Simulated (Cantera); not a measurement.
An isothermal, constant-pressure homogeneous reactor starts with C₂H₆ : O₂ : N₂ = 0.014 : 0.01 : 1 (molar parts), at 1175 K and 100000 Pa. Integrator tolerance rtol = 1e-08.

Cantera simulation using GRI-Mech 3.0 (53 species, 325 reactions); the numbers are that mechanism's predictions, not measurements. GRI-Mech 3.0 stops at C3 and has no aromatics, soot or wall deposition, so with more carbon than oxygen in the feed, carbon stays in small species such as C2H2 where larger ones or solid carbon would form.

### Question
What does this change do: temperature 1175 to 1075 K?

### Answer
```json
[
 {"quantity": "x(C₂H₆) at 80.0 s", "before": "4.81e-6 (gas-phase equilibrium 3.35e-7)", "after": "4.60e-5 (gas-phase equilibrium 5.51e-7)"},
 {"quantity": "x(O₂) at 80.0 s", "before": "<1e-12 (gas-phase equilibrium <1e-12)", "after": "<1e-12 (gas-phase equilibrium <1e-12)"},
 {"quantity": "x(C₂H₂) at 80.0 s", "before": "0.00449 (gas-phase equilibrium 0.000101)", "after": "0.00289 (gas-phase equilibrium 9.46e-6)"},
 {"quantity": "x(NO) at 80.0 s", "before": "7.10e-11 (gas-phase equilibrium <1e-12)", "after": "1.94e-11 (gas-phase equilibrium <1e-12)"},
 {"quantity": "x(CO₂) at 80.0 s", "before": "0.000526 (gas-phase equilibrium 4.16e-8)", "after": "0.000316 (gas-phase equilibrium 2.19e-7)"},
 {"quantity": "x(CH₃) at 80.0 s", "before": "1.51e-7 (gas-phase equilibrium 5.26e-8)", "after": "6.31e-8 (gas-phase equilibrium 1.10e-8)"},
 {"quantity": "x(HCO) at 80.0 s", "before": "3.74e-12 (gas-phase equilibrium 3.37e-12)", "after": "2.57e-12 (gas-phase equilibrium <1e-12)"}
]
```

### Question
What does this change do: temperature 1175 to 1025 K?

### Answer
```
quantity                                              before                                     after
-----------------  -----------------------------------------  ----------------------------------------
x(C₂H₆) at 80.0 s    4.81e-6 (gas-phase equilibrium 3.35e-7)  0.000118 (gas-phase equilibrium 4.58e-7)
x(O₂) at 80.0 s        <1e-12 (gas-phase equilibrium <1e-12)     <1e-12 (gas-phase equilibrium <1e-12)
x(C₂H₂) at 80.0 s   0.00449 (gas-phase equilibrium 0.000101)   0.00178 (gas-phase equilibrium 1.39e-6)
x(NO) at 80.0 s      7.10e-11 (gas-phase equilibrium <1e-12)   8.02e-12 (gas-phase equilibrium <1e-12)
x(CO₂) at 80.0 s    0.000526 (gas-phase equilibrium 4.16e-8)  0.000252 (gas-phase equilibrium 7.72e-7)
x(CH₃) at 80.0 s     1.51e-7 (gas-phase equilibrium 5.26e-8)   2.68e-8 (gas-phase equilibrium 3.52e-9)
x(HCO) at 80.0 s   3.74e-12 (gas-phase equilibrium 3.37e-12)   1.51e-12 (gas-phase equilibrium <1e-12)
```

### Question
What does this change do: temperature 1175 to 1525 K?

### Answer
| quantity | before | after |
|---|---|---|
| x(C₂H₆) at 80.0 s | 4.81e-6 (gas-phase equilibrium 3.35e-7) | 3.13e-8 (gas-phase equilibrium 4.17e-10) |
| x(O₂) at 80.0 s | <1e-12 (gas-phase equilibrium <1e-12) | <1e-12 (gas-phase equilibrium <1e-12) |
| x(C₂H₂) at 80.0 s | 0.00449 (gas-phase equilibrium 0.000101) | 0.00458 (gas-phase equilibrium 0.000208) |
| x(NO) at 80.0 s | 7.10e-11 (gas-phase equilibrium <1e-12) | 2.01e-9 (gas-phase equilibrium <1e-12) |
| x(CO₂) at 80.0 s | 0.000526 (gas-phase equilibrium 4.16e-8) | 0.000362 (gas-phase equilibrium 8.53e-9) |
| x(CH₃) at 80.0 s | 1.51e-7 (gas-phase equilibrium 5.26e-8) | 1.58e-6 (gas-phase equilibrium 1.61e-7) |
| x(HCO) at 80.0 s | 3.74e-12 (gas-phase equilibrium 3.37e-12) | 1.02e-10 (gas-phase equilibrium 1.24e-10) |
